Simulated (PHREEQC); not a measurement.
Part of a PHREEQC output (ion-association model, wateq4f.dat) (species under 1e-09 mol/kgw left out):

```
Initial solution 1.

-----------------------------Solution composition------------------------------

	Elements           Molality       Moles

	C(4)              2.300e-02   2.300e-02
	K                 4.600e-02   4.600e-02
	Na                5.600e-02   5.600e-02
	Si                3.600e-05   3.600e-05

----------------------------Description of solution----------------------------

                                       pH  =  12.031      Charge balance
                                       pe  =   4.000
                        Activity of water  =   0.997
                 Ionic strength (mol/kgw)  =   1.045e-01
                       Mass of water (kg)  =   1.000e+00
                 Total alkalinity (eq/kg)  =   1.020e-01
                       Total CO2 (mol/kg)  =   2.300e-02
                       Temperature (°C)  =  45.00
                  Electrical balance (eq)  =  -1.203e-12
 Percent error, 100*(Cat-|An|)/(Cat+|An|)  =  -0.00
                               Iterations  =   9
                                  Total H  = 1.110687e+02
                                  Total O  = 5.563140e+01

----------------------------Distribution of species----------------------------

                                               Log       Log       Log    mole V
   Species          Molality    Activity  Molality  Activity     Gamma  cm³/mol

   OH-             5.604e-02   4.208e-02    -1.251    -1.376    -0.124     (0)
   H2O             5.551e+01   9.971e-01     1.744    -0.001     0.000     18.19
C(4)          2.300e-02
   CO3-2           1.271e-02   4.686e-03    -1.896    -2.329    -0.433     (0)
   NaCO3-          1.020e-02   7.949e-03    -1.991    -2.100    -0.108     (0)
   HCO3-           8.787e-05   6.847e-05    -4.056    -4.165    -0.108     (0)
   NaHCO3          1.330e-06   1.363e-06    -5.876    -5.866     0.010     (0)
K             4.600e-02
   K+              4.600e-02   3.467e-02    -1.337    -1.460    -0.123     (0)
Na            5.600e-02
   Na+             4.580e-02   3.540e-02    -1.339    -1.451    -0.112     (0)
   NaCO3-          1.020e-02   7.949e-03    -1.991    -2.100    -0.108     (0)
   NaHCO3          1.330e-06   1.363e-06    -5.876    -5.866     0.010     (0)
Si            3.600e-05
   H3SiO4-         2.431e-05   1.845e-05    -4.614    -4.734    -0.120     (0)
   H2SiO4-2        1.163e-05   4.288e-06    -4.934    -5.368    -0.433     (0)
   H4SiO4          6.156e-08   6.306e-08    -7.211    -7.200     0.010     (0)

------------------------------Saturation indices-------------------------------

  Phase               SI** log IAP   log K(318 K,   1 atm)

  Chalcedony       -3.86     -7.20   -3.33  SiO2
  CO2(g)           -8.24     -9.90   -1.67  CO2
  Cristobalite     -3.86     -7.20   -3.33  SiO2
  H2(g)           -32.06    -35.29   -3.23  H2
  H2O(g)           -1.03     -0.00    1.03  H2O
  Nahcolite        -5.24     -5.62   -0.38  NaHCO3
  Natron           -4.66     -5.24   -0.59  Na2CO3:10H2O
  O2(g)           -12.74    -15.75   -3.01  O2
  Quartz           -3.49     -7.20   -3.70  SiO2
  Silicagel        -4.38     -7.20   -2.81  SiO2
  SiO2(a)          -4.64     -7.20   -2.56  SiO2
  Thermonatrite    -5.23     -5.23   -0.00  Na2CO3:H2O
  Trona            -9.22    -10.85   -1.62  NaHCO3:Na2CO3:2H2O

**For a gas, SI = log10(fugacity). Fugacity = pressure * phi / 1 atm.
  For ideal gases, phi = 1.
```

Problem. What share of the Na does its main species hold, and what mean charge does dissolved Na carry?

Solution. Na+ holds 82 % of the Na; over all its species the charge per Na is 0.64.

No solid was allowed to form. Species that the database lacks are ignored. At this temperature some constants are extrapolated from 25 °C, and those without enthalpy data are left unchanged. Rows of some solids may be left out of the saturation table. The pe isn't typed and stays at its default of 4, so the indices of metals, sulfur and redox gases mean little. Solids whose constants lack an enthalpy keep their 25 °C log K in the table.
